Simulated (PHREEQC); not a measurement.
## Nickel, zinc or cadmium bath: an equilibrium model

Consider water at 21 °C with 0.0044 mol/kgw NiCl2, 0.0028 mol/kgw Na2SO4 and 0.0022 mol/kgw HCl. Closed to the air; pH follows from the charge balance.

Computed with PHREEQC (ion-association model, wateq4f.dat).

Give the saturation index SI = log(IAP/K) of Morenosite (NiSO4:7H2O), Halite (NaCl), before anything precipitates. Which could form?

Morenosite -3.20; Halite -5.91. All of them are undersaturated. (pH 2.75.)
